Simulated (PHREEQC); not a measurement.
Part of a PHREEQC output (ion-association model, phreeqc.dat) (species under 1e-09 mol/kgw left out):

```
Initial solution 1.

-----------------------------Solution composition------------------------------

	Elements           Molality       Moles

	Ca                1.415e-03   1.415e-03
	Cl                1.131e-03   1.131e-03
	Fe(3)             9.848e-04   9.848e-04
	K                 2.941e-04   2.941e-04
	Mg                7.404e-04   7.404e-04
	Na                1.731e-03   1.731e-03
	S(6)              5.996e-03   5.996e-03

----------------------------Description of solution----------------------------

                                       pH  =   2.660
                                       pe  =   8.300
    Specific Conductance (µS/cm,  19°C)  = 1475
                        Density (g/cm³)  =   0.99913
                               Volume (L)  =   1.00167
                        Activity of water  =   1.000
                 Ionic strength (mol/kgw)  =   1.556e-02
                       Mass of water (kg)  =   1.000e+00
                 Total alkalinity (eq/kg)  =  -4.840e-03
                       Temperature (°C)  =  19.00
                  Electrical balance (eq)  =  -9.633e-04
 Percent error, 100*(Cat-|An|)/(Cat+|An|)  =  -5.09
                               Iterations  =  11
                                  Total H  = 1.110155e+02
                                  Total O  = 5.553031e+01

----------------------------Distribution of species----------------------------

                                               Log       Log       Log    mole V
   Species          Molality    Activity  Molality  Activity     Gamma  cm³/mol

   H+              2.433e-03   2.188e-03    -2.614    -2.660    -0.046      0.00
   H2O             5.551e+01   9.998e-01     1.744    -0.000     0.000     18.04
Ca            1.415e-03
   Ca+2            1.114e-03   6.920e-04    -2.953    -3.160    -0.207    -17.95
   CaSO4           2.965e-04   2.976e-04    -3.528    -3.526     0.002      7.25
   CaHSO4+         4.462e-06   3.944e-06    -5.350    -5.404    -0.054     (0)
Cl            1.131e-03
   Cl-             1.130e-03   9.965e-04    -2.947    -3.002    -0.055     17.95
   FeCl+2          1.117e-06   6.901e-07    -5.952    -6.161    -0.209     (0)
   FeCl2+          4.207e-09   3.730e-09    -8.376    -8.428    -0.052     (0)
Fe(3)         9.848e-04
   FeSO4+          7.614e-04   6.750e-04    -3.118    -3.171    -0.052     (0)
   FeOH+2          9.275e-05   5.729e-05    -4.033    -4.242    -0.209     (0)
   Fe+3            7.232e-05   2.784e-05    -4.141    -4.555    -0.414     (0)
   Fe(SO4)2-       4.131e-05   3.651e-05    -4.384    -4.438    -0.054     (0)
   Fe(OH)2+        7.740e-06   6.873e-06    -5.111    -5.163    -0.052     (0)
   FeHSO4+2        6.533e-06   3.986e-06    -5.185    -5.399    -0.215     (0)
   FeCl+2          1.117e-06   6.901e-07    -5.952    -6.161    -0.209     (0)
   Fe2(OH)2+4      8.211e-07   1.138e-07    -6.086    -6.944    -0.858     (0)
   Fe3(OH)4+5      6.306e-09   2.875e-10    -8.200    -9.541    -1.341     (0)
   FeCl2+          4.207e-09   3.730e-09    -8.376    -8.428    -0.052     (0)
K             2.941e-04
   K+              2.895e-04   2.551e-04    -3.538    -3.593    -0.055      8.88
   KSO4-           4.594e-06   4.079e-06    -5.338    -5.389    -0.052     34.01
Mg            7.404e-04
   Mg+2            5.623e-04   3.526e-04    -3.250    -3.453    -0.203    -21.33
   MgSO4           1.781e-04   1.788e-04    -3.749    -3.748     0.002      5.59
Na            1.731e-03
   Na+             1.710e-03   1.515e-03    -2.767    -2.820    -0.053     -1.69
   NaSO4-          2.082e-05   1.849e-05    -4.681    -4.733    -0.052     14.68
S(6)          5.996e-03
   SO4-2           4.105e-03   2.532e-03    -2.387    -2.597    -0.210     13.96
   FeSO4+          7.614e-04   6.750e-04    -3.118    -3.171    -0.052     (0)
   HSO4-           5.363e-04   4.740e-04    -3.271    -3.324    -0.054     39.91
   CaSO4           2.965e-04   2.976e-04    -3.528    -3.526     0.002      7.25
   MgSO4           1.781e-04   1.788e-04    -3.749    -3.748     0.002      5.59
   Fe(SO4)2-       4.131e-05   3.651e-05    -4.384    -4.438    -0.054     (0)
   NaSO4-          2.082e-05   1.849e-05    -4.681    -4.733    -0.052     14.68
   FeHSO4+2        6.533e-06   3.986e-06    -5.185    -5.399    -0.215     (0)
   KSO4-           4.594e-06   4.079e-06    -5.338    -5.389    -0.052     34.01
   CaHSO4+         4.462e-06   3.944e-06    -5.350    -5.404    -0.054     (0)

------------------------------Saturation indices-------------------------------

  Phase               SI** log IAP   log K(292 K,   1 atm)

  Fe(OH)3(a)       -1.47      3.42    4.89  Fe(OH)3
  Goethite          4.21      3.42   -0.78  FeOOH
  Gypsum           -1.18     -5.76   -4.58  CaSO4:2H2O
  H2(g)           -21.96    -25.04   -3.09  H2
  H2O(g)           -1.66     -0.00    1.66  H2O
  Halite           -7.39     -5.82    1.57  NaCl
  Hematite         10.39      6.85   -3.54  Fe2O3
  Jarosite-K        2.25     -6.49   -8.74  KFe3(SO4)2(OH)6
  O2(g)           -41.42    -44.27   -2.85  O2
  Sylvite          -7.46     -6.59    0.87  KCl

**For a gas, SI = log10(fugacity). Fugacity = pressure * phi / 1 atm.
  For ideal gases, phi = 1.
```

Task: What share of the Na does its main species hold, and what mean charge does dissolved Na carry?

Result: Na+ holds 99 % of the Na; over all its species the charge per Na is 0.98.

Precipitation was switched off in this run. The solution is supersaturated, for example in Jarosite-K, Hematite (slow to form), so a real one may precipitate; this is no full list. Rows of some solids may be left out of the saturation table. The printed conductance leaves out ions that have no diffusion coefficient in the database.
